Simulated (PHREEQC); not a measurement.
Part of a PHREEQC output (ion-association model, phreeqc.dat) (species under 1e-09 mol/kgw left out):

```
Initial solution 1.

-----------------------------Solution composition------------------------------

	Elements           Molality       Moles

	Cl                3.250e-01   3.250e-01
	Cu(2)             1.100e-01   1.100e-01
	Fe(3)             3.500e-02   3.500e-02
	N(5)              1.200e-04   1.200e-04

----------------------------Description of solution----------------------------

                                       pH  =   2.211      Charge balance
                                       pe  =   4.000
    Specific Conductance (µS/cm,  25°C)  = 22828
                        Density (g/cm³)  =   1.01460
                               Volume (L)  =   1.00593
                        Activity of water  =   0.993
                 Ionic strength (mol/kgw)  =   4.247e-01
                       Mass of water (kg)  =   1.000e+00
                 Total alkalinity (eq/kg)  =  -7.012e-02
                       Temperature (°C)  =  25.00
                  Electrical balance (eq)  =  -8.143e-13
 Percent error, 100*(Cat-|An|)/(Cat+|An|)  =  -0.00
                               Iterations  =  13
                                  Total H  = 1.110283e+02
                                  Total O  = 5.551445e+01

----------------------------Distribution of species----------------------------

                                               Log       Log       Log    mole V
   Species          Molality    Activity  Molality  Activity     Gamma  cm³/mol

   H+              7.996e-03   6.156e-03    -2.097    -2.211    -0.114      0.00
   H2O             5.551e+01   9.927e-01     1.744    -0.003     0.000     18.07
Cl            3.250e-01
   Cl-             2.799e-01   1.850e-01    -0.553    -0.733    -0.180     18.64
   CuCl+           1.792e-02   1.187e-02    -1.747    -1.926    -0.179      1.51
   FeCl+2          1.608e-02   3.666e-03    -1.794    -2.436    -0.642     (0)
   FeCl2+          4.385e-03   3.030e-03    -2.358    -2.519    -0.161     (0)
   CuCl2           1.069e-03   1.179e-03    -2.971    -2.928     0.042     31.02
   FeCl3           5.084e-05   5.606e-05    -4.294    -4.251     0.042     (0)
   CuCl3-          1.169e-06   7.741e-07    -5.932    -6.111    -0.179     (0)
   CuCl4-2         3.149e-09   7.179e-10    -8.502    -9.144    -0.642     (0)
Cu(2)         1.100e-01
   Cu+2            9.101e-02   2.383e-02    -1.041    -1.623    -0.582    -25.50
   CuCl+           1.792e-02   1.187e-02    -1.747    -1.926    -0.179      1.51
   CuCl2           1.069e-03   1.179e-03    -2.971    -2.928     0.042     31.02
   CuCl3-          1.169e-06   7.741e-07    -5.932    -6.111    -0.179     (0)
   CuOH+           5.803e-08   3.842e-08    -7.236    -7.415    -0.179     (0)
   CuCl4-2         3.149e-09   7.179e-10    -8.502    -9.144    -0.642     (0)
   Cu2(OH)2+2      2.266e-09   6.460e-10    -8.645    -9.190    -0.545     (0)
Fe(3)         3.500e-02
   FeCl+2          1.608e-02   3.666e-03    -1.794    -2.436    -0.642     (0)
   Fe+3            6.903e-03   6.560e-04    -2.161    -3.183    -1.022     (0)
   FeCl2+          4.385e-03   3.030e-03    -2.358    -2.519    -0.161     (0)
   FeOH+2          2.996e-03   6.830e-04    -2.523    -3.166    -0.642     (0)
   Fe2(OH)2+4      1.900e-03   1.255e-05    -2.721    -4.901    -2.180     (0)
   Fe3(OH)4+5      2.438e-04   9.565e-08    -3.613    -7.019    -3.406     (0)
   Fe(OH)2+        5.201e-05   3.647e-05    -4.284    -4.438    -0.154     (0)
   FeCl3           5.084e-05   5.606e-05    -4.294    -4.251     0.042     (0)
N(5)          1.200e-04
   NO3-            1.200e-04   7.530e-05    -3.921    -4.123    -0.202     30.11

------------------------------Saturation indices-------------------------------

  Phase               SI** log IAP   log K(298 K,   1 atm)

  Fe(OH)3(a)       -1.45      3.44    4.89  Fe(OH)3
  Goethite          4.44      3.44   -1.00  FeOOH
  H2(g)           -12.47    -15.57   -3.10  H2
  H2O(g)           -1.51     -0.00    1.50  H2O
  Hematite         10.90      6.89   -4.01  Fe2O3
  O2(g)           -58.35    -61.24   -2.89  O2

**For a gas, SI = log10(fugacity). Fugacity = pressure * phi / 1 atm.
  For ideal gases, phi = 1.
```

Q: What share of the Cl does its main species hold, and what mean charge does dissolved Cl carry?

A: Cl- holds 86 % of the Cl; over all its species the charge per Cl is -0.69.

No solid was allowed to form. Saturation is exceeded, for instance for Hematite (slow to form), Goethite (slow to form); the values hold only as long as no solid forms. Rows of some solids may be left out of the saturation table. The pe isn't typed and stays at its default of 4, so the indices of metals, sulfur and redox gases mean little. The printed conductance leaves out ions that have no diffusion coefficient in the database.
